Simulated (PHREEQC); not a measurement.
0.1 mol of SiO2(a) (SiO2) is brought to equilibrium with 1 kg of water, with rising amounts of NaBr, at 25 °C. Oxygen is held at 0.21 atm. The system is closed to CO2. Names ending in (a), (am) or -a are amorphous solids. Solids allowed: SiO2(a). Others were left out.

Base run: PHREEQC, ion-association model, wateq4f.dat. Each further column changes one thing. The table gives pH.

```
NaBr added (mol)  base  temperature from 25 to 90 °C  temperature from 25 to 60 °C
----------------  ----  ----------------------------  ----------------------------
0                 6.26                          5.70                          5.92
0.0417            6.26                          5.69                          5.91
0.0833            6.25                          5.68                          5.90
0.125             6.25                          5.68                          5.90
0.167             6.25                          5.67                          5.90
0.208             6.24                          5.67                          5.89
0.25              6.24                          5.67                          5.89
0.292             6.24                          5.67                          5.89
0.333             6.24                          5.67                          5.89
0.375             6.24                          5.67                          5.89
0.417             6.24                          5.66                          5.89
0.458             6.24                          5.66                          5.89
0.5               6.24                          5.66                          5.88
```

 Away from 25 °C the constants follow the database's enthalpies or fits; those with neither stay at their 25 °C values.
